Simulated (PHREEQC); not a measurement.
PHREEQC input (ion-association model, wateq4f.dat):

```
SOLUTION_MASTER_SPECIES
  An  An-  0  An  62.0  # stands for a non-complexing anion
SOLUTION_SPECIES
  An- = An-
    -log_k 0
    -gamma 3.0 0
PHASES
  Fix_H+
    H+ = H+
    -log_k 0
SOLUTION 1
  temp 25
  units mmol/kgw
  pH 7 charge
  Cl 0.4236
  Cu(2) 0.0018
  Ba 0.21
  Na 10
  An 10
END
SELECTED_OUTPUT 1
  -reset false
  -pH true
  -pe true
  -ionic_strength true
  -water true
  -totals Ba Cl Cu Na Cu(1) Cu(2)
  -molalities Hfo_wOH Hfo_wOH2+ Hfo_wO- Hfo_sOH Hfo_sOH2+ Hfo_sO- Hfo_sOCu+ Hfo_wOCu+ Hfo_sOHBa+2 Hfo_wOBa+
  -saturation_indices Tenorite Atacamite Halite
USER_PUNCH 1
  -headings sigma psi
  10 PUNCH EDL("sigma", "Hfo"), EDL("psi", "Hfo")
PRINT
  -reset false
USE solution 1
SURFACE 1
  Hfo_wOH 0.000186517 600 0.083
  Hfo_sOH 4.66292e-06
EQUILIBRIUM_PHASES 1
  Fix_H+ -3 HAn 10
    -force_equality true
  O2(g) -0.68 10
END
# ... the last block is repeated for the other 12 points of pH, with NaOH or the acid as the point needs
```

Selected output (columns that matter, 10 of 13 rows; pH added in front):

```
pH	mu	Ba	Cu	Na	m_Hfo_wOH	m_Hfo_wOH2+	m_Hfo_wO-	m_Hfo_sOH	m_Hfo_sOH2+	si_Tenorite	si_Atacamite	si_Halite	sigma	psi
3	0.011821	0.00021	1.7998e-06	0.01	2.2083e-05	0.00016437	6.7968e-08	5.5205e-07	4.109e-06	-7.5479	-13.618	-7.0518	0.32631	0.20221
3.67	0.010937	0.00021	1.7959e-06	0.01	5.5478e-05	0.0001305	5.4031e-07	1.3859e-06	3.2601e-06	-6.2031	-11.597	-7.0486	0.25811	0.19217
5	0.010674	0.00021	1.231e-06	0.01	0.00011836	6.2951e-05	5.0983e-06	2.6659e-06	1.4179e-06	-3.7057	-7.9316	-7.0476	0.11573	0.15169
5.67	0.010651	0.00020999	2.6252e-07	0.01	0.0001338	4.2806e-05	9.5806e-06	2.4812e-06	7.9381e-07	-3.0391	-7.2683	-7.0475	0.068574	0.12511
6.33	0.01064	0.00020994	2.2271e-08	0.01	0.00014029	3.1517e-05	1.4305e-05	2.4358e-06	5.4723e-07	-2.8209	-7.4918	-7.0474	0.037603	0.095151
7.67	0.010629	0.00020706	5.0583e-09	0.010006	0.0001423	1.963e-05	2.3633e-05	6.7552e-07	9.3184e-08	-2.2536	-7.6972	-7.0471	0.0070345	0.028413
8.33	0.010632	0.00020526	1.03e-08	0.010016	0.00014047	1.6213e-05	2.7881e-05	7.0401e-08	8.1255e-09	-1.9277	-7.7055	-7.0467	-0.0014277	-0.0060501
9	0.010637	0.00020016	1.4878e-08	0.01004	0.00013369	1.2148e-05	3.3707e-05	5.6027e-09	5.0908e-10	-1.7665	-8.0531	-7.0457	-0.010258	-0.039539
10.33	0.010811	0.00014364	3.3697e-07	0.010385	3.9961e-05	4.4101e-07	8.2954e-05	1.1643e-09	1.2849e-11	-0.4118	-6.674	-7.0317	-0.019463	-0.064054
11	0.011677	0.00012821	1.401e-06	0.011299	1.1071e-05	2.8686e-08	9.788e-05	1.0973e-09	2.8433e-12	0.2048	-6.1125	-6.9982	-0.021369	-0.066461
```

Along this series the solution becomes supersaturated in solids that the run did not let form, among them Tenorite. The database's constant for dissolved Cu(OH)2 is higher than later reviews accept. The oxide is taken as insoluble; below pH 4 it would dissolve.
